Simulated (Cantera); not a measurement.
Input (Python, Cantera) and output of one run.

```python
import numpy as np
import cantera as ct

gas_names = """
    C CF CF2 CF3 CF4 CH CHF3 CH2 CH2F2 CH3 CH3F CH4 C2 C2F2 C2F4 C2H C2HF C2H2,acetylene C2H2,vinylidene
    C2H3,vinyl C2H4 C2H5 C2H6 C3 C3H3,propargyl C3H4,allene C3H4,propyne C3H4,cyclo- C3H5,allyl
    C3H6,propylene C3H6,cyclo- C3H7,n-propyl C3H7,i-propyl C3H8 C4 C4H2 C4H4,1,3-cyclo- C4H6,butadiene
    C4H6,2-butyne C4H6,cyclo- C4H8,1-butene C4H8,cis2-buten C4H8,tr2-butene C4H8,isobutene C4H8,cyclo-
    C4H9,n-butyl C4H9,i-butyl C4H9,s-butyl C4H9,t-butyl C4H10,isobutane C4H10,n-butane C5 C5H6,1,3cyclo-
    C5H8,cyclo- C5H10,1-pentene C5H10,cyclo- C5H11,pentyl C5H11,t-pentyl C5H12,n-pentane C5H12,i-pentane
    CH3C(CH3)2CH3 C6H2 C6H5,phenyl C6H6 C6H10,cyclo- C6H12,1-hexene C6H12,cyclo- C6H13,n-hexyl
    C7H7,benzyl C7H8 C7H14,1-heptene C7H15,n-heptyl C7H16,n-heptane C8H8,styrene C8H10,ethylbenz
    C8H16,1-octene C8H17,n-octyl C8H18,isooctane C8H18,n-octane C9H19,n-nonyl C10H8,naphthale
    C10H21,n-decyl C12H9,o-bipheny C12H10,bipheny F F2 H HF H2 H2F2 H3F3 H4F4 H5F5 H6F6 H7F7
""".split()
cond_names = """
    C(gr) C6H6(L) C7H8(L) C8H18(L),n-octa
""".split()


def load(file, names, dense=False):
    # The tables refer to 1 bar. Condensed volumes are neglected.
    table = {s.name: s for s in ct.Species.list_from_file(file)}
    out = []
    for n in names:
        d = dict(table[n].input_data)
        d["thermo"] = dict(d["thermo"], **{"reference-pressure": 1e5})
        if dense:
            d["equation-of-state"] = {"model": "constant-volume", "density": "1e6 g/cm^3"}
        out.append(ct.Species.from_dict(d))
    return out


gas = ct.Solution(thermo="ideal-gas", species=load("nasa_gas.yaml", gas_names))
cond = {s.name: ct.Solution(thermo="fixed-stoichiometry", species=[s], name=s.name)
        for s in load("nasa_condensed.yaml", cond_names, dense=True)}
atoms = {
    'c-C4F8': {'C': 4, 'F': 8},
    'H2': {'H': 2},
}
top_T = {'C(gr)': 4500}  # K; cautious upper limits of use, not melting points


def equilibrate(T, P, feed):
    n = {}
    for name, mol in feed.items():
        for a, k in atoms[name].items():
            n[a] = n.get(a, 0.0) + k * mol
    gas.TPX = T, P, n
    mass = sum(n.values()) * gas.mean_molecular_weight
    gas.equilibrate("TP")
    valid = [c for c in cond.values() if c.min_temp <= T <= top_T.get(c.name, c.max_temp)]
    mix = ct.Mixture([(gas, mass / gas.mean_molecular_weight)] + [(c, 0.0) for c in valid])
    mix.T, mix.P = T, P
    mix.equilibrate("TP", solver="vcs", rtol=1e-11, max_steps=5000)
    return mix


results = []
T = 3300  # K
P = 9000  # Pa
for m in [0.64, 0.89, 1.2, 1.7, 2.4, 3.3, 4.6, 6.4, 8.9]:
    feed = {'c-C4F8': 1, 'H2': m}  # mol
    mix = equilibrate(T, P, feed)
    results.append((T, P, feed, dict(zip(mix.species_names, mix.species_moles))))

top = {s: max(r[3][s] / sum(r[3][g] for g in gas_names) for r in results) for s in gas_names}
cols = sorted((s for s in top if top[s] > 1e-06), key=lambda s: -top[s])[:9]
seen = [c for c in cond_names if any(r[3].get(c, 0) > 1e-12 for r in results)]
print("log10 of partial pressures in bar; condensed amounts in mol")
print(f"{'n(H2)':>10s}" + "".join(f"{s[:9]:>10s}" for s in cols + seen))
for T, P, feed, n in results:
    ng = sum(n[g] for g in gas_names)
    print(f"{feed['H2']:10.4g}" + "".join(f"{np.log10(max(n[s] / ng * P / 1e5, 1e-99)):10.3f}" for s in cols)
          + "".join(f"{n.get(c, 0):10.4g}" for c in seen))
```

Output:

```
log10 of partial pressures in bar; condensed amounts in mol
     n(H2)        HF         F         H        CF        H2        C3       CF2       C2H C2H2,acet     C(gr)
      0.64    -1.868    -1.272    -3.465    -1.964    -6.054    -2.248    -2.347    -4.924    -6.918    0.7269
      0.89    -1.730    -1.304    -3.294    -1.997    -5.713    -2.248    -2.412    -4.754    -6.576    0.8259
       1.2    -1.606    -1.347    -3.127    -2.040    -5.379    -2.248    -2.499    -4.587    -6.242    0.9447
       1.7    -1.465    -1.427    -2.907    -2.120    -4.939    -2.248    -2.658    -4.367    -5.802     1.125
       2.4    -1.333    -1.565    -2.637    -2.258    -4.398    -2.248    -2.934    -4.096    -5.262     1.345
       3.3    -1.234    -1.811    -2.291    -2.504    -3.708    -2.248    -3.426    -3.751    -4.571     1.514
       4.6    -1.223    -2.226    -1.865    -2.919    -2.855    -2.248    -4.256    -3.325    -3.719     1.277
       6.4    -1.306    -2.557    -1.617    -3.250    -2.359    -2.248    -4.919    -3.077    -3.223    0.3908
       8.9    -1.407    -2.793    -1.482    -3.519    -2.090    -2.347    -5.423    -3.008    -3.019         0
```

Method: chemical equilibrium by Gibbs-energy minimisation in Cantera with the NASA 1993 tables (ideal gas, pure condensed phases). The feed counts by its element totals alone.
